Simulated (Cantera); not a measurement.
**TiO2 + C + N2 + CH4 (carbothermic reduction)**

Charge: 1 mol TiO2, 0.76 mol C, 3.9 mol N2, 1 mol CH4, held at 1000 Pa.

Cantera equilibrium calculation (NASA polynomials, part measured and part estimated; ideal gas, pure solids and liquids). Candidate condensed phases: C, C6H6, C7H8, C8H18, H2O, Ti, TiC, TiN, TiO, TiO2, Ti2O3, Ti3O5, Ti4O7; 139 gas species. Mutual solubility and eutectic melting of coexisting phases are not modelled. TiN, TiO: taken at fixed stoichiometry. Condensed phases not in the tables: solid solutions among these carbides, nitrides and lower oxides. Equilibrium is a limit: real reactors are often held back by kinetics, nucleation or transport.

```json
[
 {"T (K)": "1348", "x N2": "0.480", "x H2": "0.276", "x CO": "0.243", "x H": "1.22e-5", "x TiO": "<1e-12", "x Ti": "<1e-12", "x H2O": "7.69e-5", "x TiO2": "<1e-12", "n TiN(s)": "0.856", "n Ti3O5(s)": "0.0478", "n Ti2O3(s)": "0", "n TiO(l)": "0"},
 {"T (K)": "1448", "x N2": "0.480", "x H2": "0.276", "x CO": "0.243", "x H": "4.85e-5", "x TiO": "1.95e-11", "x Ti": "<1e-12", "x H2O": "9.45e-5", "x TiO2": "6.00e-12", "n TiN(s)": "0.857", "n Ti3O5(s)": "0.0478", "n Ti2O3(s)": "0", "n TiO(l)": "0"},
 {"T (K)": "1548", "x N2": "0.481", "x H2": "0.276", "x CO": "0.243", "x H": "0.000162", "x TiO": "6.56e-10", "x Ti": "1.69e-12", "x H2O": "0.000111", "x TiO2": "1.32e-10", "n TiN(s)": "0.841", "n Ti3O5(s)": "0", "n Ti2O3(s)": "0.0797", "n TiO(l)": "0"},
 {"T (K)": "1648", "x N2": "0.481", "x H2": "0.276", "x CO": "0.243", "x H": "0.000468", "x TiO": "1.38e-8", "x Ti": "7.14e-11", "x H2O": "0.000123", "x TiO2": "1.84e-9", "n TiN(s)": "0.841", "n Ti3O5(s)": "0", "n Ti2O3(s)": "0.0796", "n TiO(l)": "0"},
 {"T (K)": "1748", "x N2": "0.480", "x H2": "0.275", "x CO": "0.243", "x H": "0.00120", "x TiO": "2.01e-7", "x Ti": "1.95e-9", "x H2O": "0.000135", "x TiO2": "1.87e-8", "n TiN(s)": "0.841", "n Ti3O5(s)": "0", "n Ti2O3(s)": "0.0796", "n TiO(l)": "0"},
 {"T (K)": "1848", "x N2": "0.480", "x H2": "0.274", "x CO": "0.243", "x H": "0.00278", "x TiO": "2.19e-6", "x Ti": "3.72e-8", "x H2O": "0.000145", "x TiO2": "1.46e-7", "n TiN(s)": "0.841", "n Ti3O5(s)": "0", "n Ti2O3(s)": "0.0796", "n TiO(l)": "0"},
 {"T (K)": "1948", "x N2": "0.479", "x H2": "0.272", "x CO": "0.242", "x H": "0.00590", "x TiO": "1.84e-5", "x Ti": "5.20e-7", "x H2O": "0.000154", "x TiO2": "9.15e-7", "n TiN(s)": "0.841", "n Ti3O5(s)": "0", "n Ti2O3(s)": "0.0795", "n TiO(l)": "0"},
 {"T (K)": "2048", "x N2": "0.478", "x H2": "0.269", "x CO": "0.242", "x H": "0.0116", "x TiO": "0.000125", "x Ti": "5.59e-6", "x H2O": "0.000161", "x TiO2": "4.75e-6", "n TiN(s)": "0.841", "n Ti3O5(s)": "0", "n Ti2O3(s)": "0.0792", "n TiO(l)": "0"},
 {"T (K)": "2148", "x N2": "0.478", "x H2": "0.261", "x CO": "0.239", "x H": "0.0213", "x TiO": "0.000597", "x Ti": "4.78e-5", "x H2O": "0.000140", "x TiO2": "1.51e-5", "n TiN(s)": "0.761", "n Ti3O5(s)": "0", "n Ti2O3(s)": "0", "n TiO(l)": "0.234"},
 {"T (K)": "2248", "x N2": "0.473", "x H2": "0.250", "x CO": "0.237", "x H": "0.0368", "x TiO": "0.00210", "x Ti": "0.000338", "x H2O": "0.000102", "x TiO2": "3.10e-5", "n TiN(s)": "0.759", "n Ti3O5(s)": "0", "n Ti2O3(s)": "0", "n TiO(l)": "0.223"},
 {"T (K)": "2348", "x N2": "0.465", "x H2": "0.234", "x CO": "0.232", "x H": "0.0597", "x TiO": "0.00658", "x Ti": "0.00203", "x H2O": "7.44e-5", "x TiO2": "5.91e-5", "n TiN(s)": "0.746", "n Ti3O5(s)": "0", "n Ti2O3(s)": "0", "n TiO(l)": "0.189"},
 {"T (K)": "2448", "x N2": "0.450", "x H2": "0.207", "x CO": "0.222", "x H": "0.0907", "x TiO": "0.0187", "x Ti": "0.0105", "x H2O": "5.19e-5", "x TiO2": "0.000105", "n TiN(s)": "0.678", "n Ti3O5(s)": "0", "n Ti2O3(s)": "0", "n TiO(l)": "0.0898"}
]
```
x: gas mole fraction; n: condensed amount in mol.

From 1348 K to 1448 K the condensed part is TiN(s) + Ti3O5(s). From 1548 K to 2048 K the condensed part is TiN(s) + Ti2O3(s). From 2148 K to 2448 K the condensed part is TiN(s) + TiO(l).
